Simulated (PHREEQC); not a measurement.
PHREEQC input (Pitzer model, pitzer.dat):

```
SOLUTION 1
  temp 25
  units mol/kgw
  pH 7 charge
  Na 0.046
  B 0.0027
  Si 7.7e-06
  C(4) 1 CO2(g) -3.4
END
```

Output (species under 1e-12 mol/kgw left out):

```
Initial solution 1.

-----------------------------Solution composition------------------------------

	Elements           Molality       Moles

	B                 2.700e-03   2.700e-03
	C(4)              3.450e-02   3.450e-02  Equilibrium with CO2(g)
	Na                4.600e-02   4.600e-02
	Si                7.700e-06   7.700e-06

----------------------------Description of solution----------------------------

                                       pH  =   9.567      Charge balance
                                       pe  =   4.000
    Specific Conductance (µS/cm,  25°C)  = 3974
                        Density (g/cm³)  =   0.99982
                               Volume (L)  =   1.00354
                        Activity of water  =   0.999
                 Ionic strength (mol/kgw)  =   5.550e-02
                       Mass of water (kg)  =   1.000e+00
                 Total alkalinity (eq/kg)  =   4.600e-02
                       Total CO2 (mol/kg)  =   3.450e-02
                       Temperature (°C)  =  25.00
                  Electrical balance (eq)  =   2.790e-13
 Percent error, 100*(Cat-|An|)/(Cat+|An|)  =   0.00
                               Iterations  =  15
                         Gamma iterations  =   3
                      Osmotic coefficient  =   0.92444
                         Density of water  =   0.99704
                                  Total H  = 1.110476e+02
                                  Total O  = 5.561986e+01

----------------------------Distribution of species----------------------------

                                                    MacInnes  MacInnes
                                MacInnes       Log       Log       Log    mole V
   Species          Molality    Activity  Molality  Activity     Gamma  cm³/mol

   OH-             4.609e-05   3.727e-05    -4.336    -4.429    -0.092     -3.86
   H+              3.597e-10   2.712e-10    -9.444    -9.567    -0.123      0.00
   H2O             5.551e+01   9.986e-01     1.744    -0.001     0.000     18.07
B             2.700e-03
   B(OH)4-         1.964e-03   1.549e-03    -2.707    -2.810    -0.103     (0)
   B(OH)3          7.360e-04   7.295e-04    -3.133    -3.137    -0.004     39.23
   B3O3(OH)4-      5.809e-08   4.255e-08    -7.236    -7.371    -0.135     (0)
   B4O5(OH)4-2     8.061e-10   2.839e-10    -9.094    -9.547    -0.453     (0)
C(4)          3.450e-02
   HCO3-           2.500e-02   2.272e-02    -1.602    -1.644    -0.041     25.03
   CO3-2           9.496e-03   3.836e-03    -2.022    -2.416    -0.394     -2.95
   CO2             1.344e-05   1.355e-05    -4.872    -4.868     0.003     34.43
Na            4.600e-02
   Na+             4.600e-02   3.816e-02    -1.337    -1.418    -0.081     -1.20
Si            7.700e-06
   H4SiO4          4.544e-06   4.567e-06    -5.343    -5.340     0.002     52.08
   H3SiO4-         3.155e-06   2.483e-06    -5.501    -5.605    -0.104     28.17
   H2SiO4-2        1.696e-09   6.228e-10    -8.770    -9.206    -0.435     (0)

------------------------------Saturation indices-------------------------------

  Phase               SI** log IAP   log K(298 K,   1 atm)

  Borax            -8.72      3.75   12.46  Na2(B4O5(OH)4):8H2O
  Boric_acid,s     -3.11     -3.14   -0.03  B(OH)3
  Chalcedony       -1.79     -5.34   -3.55  SiO2
  CO2(g)           -3.40     -4.87   -1.47  CO2	 Pressure   0.0 atm, phi 1.000
  H2O(g)           -1.50     -0.00    1.50  H2O
  NaB5O8:5H2O     -13.43     -7.54    5.89  NaB5O8:5H2O
  NaBO2:4H2O       -4.56      5.01    9.57  NaBO2:4H2O
  Nahcolite        -2.66    -13.40  -10.74  NaHCO3
  Natron           -4.43     -5.26   -0.82  Na2CO3:10H2O
  Quartz           -1.36     -5.34   -3.98  SiO2
  SiO2(a)          -2.68     -5.34   -2.66  SiO2
  Trona            -7.27    -18.66  -11.38  Na3H(CO3)2:2H2O

**For a gas, SI = log10(fugacity). Fugacity = pressure * phi / 1 atm.
  For ideal gases, phi = 1.
```

No solid was allowed to form. Rows of some solids may be left out of the saturation table. The pe isn't typed and stays at its default of 4, so the indices of metals, sulfur and redox gases mean little. The printed conductance leaves out ions that have no diffusion coefficient in the database.
